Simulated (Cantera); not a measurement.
Standard-state values (1 bar) from the NASA 1993 polynomials, evaluated with Cantera. Values are per mole of reaction as written; species without (g) are pure solids or liquids, kept so even where they would boil at 1 bar.

Problem. Between 300 and 1900 K, where is each reaction favourable under standard conditions?
- 4 N(g) + 2 Al2O(g) ⇌ 4 AlN + O2(g)
- 3 NO2(g) + 3 Al(g) ⇌ 3 AlN + 2 O3(g)

Solution. 
- 4 N(g) + 2 Al2O(g) ⇌ 4 AlN + O2(g): ΔG° is -2623 kJ at 300 K and -1295 kJ at 1900 K; it stays negative (K > 1). ΔH° is -2841 kJ and ΔS° -814 J/K at 1900 K.
- 3 NO2(g) + 3 Al(g) ⇌ 3 AlN + 2 O3(g): ΔG° is -1559 kJ at 300 K and -523 kJ at 1900 K; it stays negative (K > 1). ΔH° is -1708 kJ and ΔS° -624 J/K at 1900 K.
